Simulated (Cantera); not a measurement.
Cantera with NASA thermochemical tables; ideal gases at 1 bar, condensed phases pure. Values are per mole of reaction as written; species without (g) are pure solids or liquids, kept so even where they would boil at 1 bar. VN, VO: taken at fixed stoichiometry.

Between 300 and 1773 K, where is each reaction favourable under standard conditions?
- VN + 2 H₂O(g) = NO(g) + 2 H₂(g) + VO


- VN + 2 H₂O(g) = NO(g) + 2 H₂(g) + VO: ΔG° is 331 kJ at 300 K and 151 kJ at 1773 K; it stays positive (K < 1). ΔH° is 388 kJ and ΔS° 134 J/K at 1773 K.
